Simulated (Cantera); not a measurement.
A freely propagating, adiabatic, planar premixed flame of C2H4 : O2 : N2 = 1 : 4.41 : 16.3 (molar parts), equivalence ratio 0.68, unburnt at 575 K and 1000000 Pa; multicomponent+Soret transport, grid criteria slope 0.08 and curve 0.16, no radiation.

Cantera simulation using GRI-Mech 3.0 (53 species, 325 reactions); the numbers are that mechanism's predictions, not measurements. GRI-Mech 3.0 was tuned for natural gas; its chemistry of ethylene as a main component is partial and can be far from experiment. Burning velocities carry a grid error of a few per cent, more on coarse grids.

x: mole fraction of selected species; z is measured from the peak of heat release.

```tsv
z (mm)	T (K)	u (m/s)	x C2H4	x O2	x NO	x CO2	x NO2	x CO
-0.138	575	0.769	0.0461	0.203	<1e-8	1.23e-6	<1e-8	1.13e-5
-0.0922	577	0.772	0.0460	0.203	<1e-8	9.63e-6	<1e-8	6.99e-5
-0.0692	584	0.782	0.0459	0.202	<1e-8	5.31e-5	<1e-8	0.000302
-0.0461	630	0.844	0.0451	0.199	1.05e-8	0.000486	5.97e-8	0.00192
-0.0231	907	1.23	0.0363	0.176	2.24e-7	0.00503	3.39e-7	0.0133
-0.0115	1256	1.71	0.0212	0.144	1.03e-6	0.0136	2.62e-7	0.0292
0	(withheld)	2.23	(withheld)	(withheld)	(withheld)	(withheld)	(withheld)	0.0440
0.0115	1830	2.51	0.000322	0.0877	4.91e-6	0.0443	3.10e-8	0.0415
0.0231	1927	2.63	1.01e-5	0.0788	7.61e-6	0.0575	3.94e-8	0.0313
0.0461	2037	2.76	1.02e-8	0.0713	(withheld)	(withheld)	(withheld)	(withheld)
0.0922	2129	2.86	<1e-8	0.0666	1.89e-5	0.0843	8.49e-8	0.00717
0.184	2179	2.92	<1e-8	0.0647	2.54e-5	0.0894	8.81e-8	0.00257
0.369	2197	2.94	<1e-8	0.0642	3.19e-5	0.0911	7.78e-8	0.000991
```

Question: What belongs in the gaps?

Answer: 
- 0, T (K): 1627
- 0, x C2H4: 0.00498
- 0, x O2: 0.108
- 0, x NO: 2.58e-6
- 0, x CO2: 0.0281
- 0, x NO2: 6.53e-8
- 0.0461, x NO: 1.24e-5
- 0.0461, x CO2: 0.0732
- 0.0461, x NO2: 5.93e-8
- 0.0461, x CO: 0.0172
